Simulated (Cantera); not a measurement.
Feed: 1 mol Pb, 0.18 mol NH3, 2.3 mol CO, at 10.0 mbar.

These are equilibrium values from Cantera (NASA tables, ideal gas, pure condensed phases), not measurements of a reactor. Candidate condensed phases: C, C6H6, C7H8, C8H18, H2O, Pb, PbO, PbO2, Pb3O4; 139 gas species. The numbers say what is thermodynamically allowed, not how fast it happens.

x: gas mole fraction; n: condensed amount in mol.

```
T (K)   x CO     x Pb    x H2    x N2  x H     x CO2     x H2O  n C(graphite)  n Pb(l)
-----  -----  -------  ------  ------  ---  --------  --------  -------------  -------
1073   0.857  0.00731   0.101  0.0336    …   0.00103  0.000112        0.00305    0.980
1173   0.828   0.0422  0.0972  0.0324    …  0.000191   2.86e-5       0.000597    0.883
1273   0.706    0.184  0.0829  0.0276    …   3.58e-5   6.96e-6              0    0.402
1373   0.628    0.273  0.0738  0.0246    …   1.13e-5   2.72e-6              0        0
1473   0.628    0.273  0.0737  0.0246    …   9.94e-6   2.89e-6              0        0
1573   0.628    0.273  0.0737  0.0246    …   8.95e-6   3.04e-6              0        0
1673   0.628    0.273  0.0736  0.0246    …   8.18e-6   3.17e-6              0        0
1773   0.628    0.273  0.0733  0.0246    …   7.57e-6   3.28e-6              0        0
1873   0.628    0.273  0.0728  0.0246    …   7.07e-6   3.37e-6              0        0
```

Some entries are withheld; supply them.


- 1073, x H: 4.45e-8
- 1173, x H: 3.68e-7
- 1273, x H: 2.05e-6
- 1373, x H: 9.04e-6
- 1473, x H: 3.44e-5
- 1573, x H: 0.000110
- 1673, x H: 0.000309
- 1773, x H: 0.000770
- 1873, x H: 0.00174
